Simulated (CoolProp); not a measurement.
The fluid at 293.15 K and 0.604 MPa expands adiabatically to 0.0662 MPa with isentropic efficiency 0.7. The same conditions are run with several fluids, on thermodynamics alone (safety and materials aside).

The numbers come from the reference Helmholtz-energy equation of state of each fluid (C3F8 (R218): Lemmon 2006; R13: Platzer 1990; R1123: Akasaka 2020; R143a: Lemmon and Jacobsen 2000; nitrogen: Span 2000) in CoolProp. The equations of Platzer and Polt are older, rougher fits.

| fluid | work (kJ/kg) | final temperature (K) | final density (kg/m³) |
|---|---|---|---|
| C3F8 (R218) | 17.2 | 261.7 | 5.85 |
| R13 | 29.9 | 236.6 | 3.56 |
| R1123 | 37.9 | 236.8 | 2.80 |
| R143a | 36.5 | 239.6 | 2.87 |
| nitrogen | 99.4 | 196.4 | 1.14 |
